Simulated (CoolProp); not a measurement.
The fluid at 307.98 K and 0.0556 MPa is compressed adiabatically to 0.229 MPa with isentropic efficiency 0.8. The same conditions are run with several fluids, on thermodynamics alone (safety and materials aside).

The numbers come from the reference Helmholtz-energy equation of state of each fluid (R141b: Lemmon 2006; c-C4F8 (RC318): Platzer 1990; C3F8 (R218): Lemmon 2006; R1234ze(Z): Akasaka 2019; n-perfluoropentane: Gao 2022) in CoolProp. The equations of Platzer and Polt are older, rougher fits.

Rank R141b, c-C4F8 (RC318), C3F8 (R218), R1234ze(Z), n-perfluoropentane by work (kJ/kg), highest first.

R1234ze(Z) (40.9), R141b (40.0), C3F8 (R218) (24.6), c-C4F8 (RC318) (22.9), n-perfluoropentane (15.2)

```json
[
 {"fluid": "R141b", "final temperature (K)": "360.9", "final density (kg/m³)": "9.37"},
 {"fluid": "c-C4F8 (RC318)", "final temperature (K)": "337.7", "final density (kg/m³)": "17.1"},
 {"fluid": "C3F8 (R218)", "final temperature (K)": "339.1", "final density (kg/m³)": "15.8"},
 {"fluid": "R1234ze(Z)", "final temperature (K)": "357.2", "final density (kg/m³)": "9.22"},
 {"fluid": "n-perfluoropentane", "final temperature (K)": "329.1", "final density (kg/m³)": "26.8"}
]
```
